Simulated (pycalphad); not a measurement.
All values are pycalphad results on the COST 507 light-alloy database (1999) (1 atm), not direct measurements. These are 1990s assessments: newer ones move some temperatures and phases.

**Question.** How does the equilibrium phase assembly of Al-4.334Si-0.393C (wt.%) change on cooling from 1850 K to 500 K?

**Answer.** 
| T (K) | phases above | phases below |
|---|---|---|
| 1232.8 | AL4C3 + LIQUID | AL4C3 + AL8SIC7 + LIQUID |
| 1224.0 | AL4C3 + AL8SIC7 + LIQUID | AL8SIC7 + LIQUID |
| 907.6 | AL8SIC7 + LIQUID | AL8SIC7 + FCC_A1 + LIQUID |
| 877.7 | AL8SIC7 + FCC_A1 + LIQUID | AL4SIC4 + FCC_A1 + LIQUID |
| 850.1 | AL4SIC4 + FCC_A1 + LIQUID | AL4SIC4 + DIAMOND_A4 + FCC_A1 |
| 698 ± 1 | AL4SIC4 + DIAMOND_A4 + FCC_A1 | AL8SIC7 + DIAMOND_A4 + FCC_A1 |
Changes were sought between steps of 75 K, so a narrower field can be missed. At the top of the range, 1850 K, the alloy is not yet fully liquid: it holds LIQUID + AL4C3.

Database names, with the compositions (at.%) that they take in these runs: AL4C3: Al 57 C 43; AL8SIC7: Al 50 C 44 Si 6; AL4SIC4: Al 44 C 44 Si 11. FCC_A1 is fcc; DIAMOND_A4 is diamond (Si).
